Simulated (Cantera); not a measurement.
Dilute partial oxidation

A perfectly stirred reactor is fed with C2H4 : O2 : N2 = 0.0027 : 0.0023 : 1 (molar parts), equivalence ratio 3.5, at 3830 Torr; it is held at 1098 K, and followed from long to short residence time.

Model: GRI-Mech 3.0 (53 species, 325 reactions), integrated in Cantera. GRI-Mech 3.0 was tuned for natural gas; its chemistry of ethylene as a main component is partial and can be far from experiment.

```tsv
τ (s)	x C2H4	x O2	x H2	x CH3	x CH2
4.2	0.000582	9.21e-5	0.00182	4.03e-7	1.66e-10
1.5	0.000723	0.000157	0.00165	6.29e-7	3.20e-10
0.53	0.000903	0.000270	0.00144	9.72e-7	5.57e-10
0.19	0.00111	0.000449	0.00120	1.46e-6	9.01e-10
0.068	0.00135	0.000703	0.000945	2.13e-6	1.47e-9
0.024	0.00160	0.00102	0.000692	3.01e-6	2.50e-9
0.0086	0.00187	0.00137	0.000460	4.03e-6	4.15e-9
0.0031	0.00214	0.00171	0.000262	5.05e-6	6.22e-9
0.0011	0.00239	0.00200	0.000114	5.71e-6	7.56e-9
```
x: mole fraction; the columns are a selection and need not sum to one.
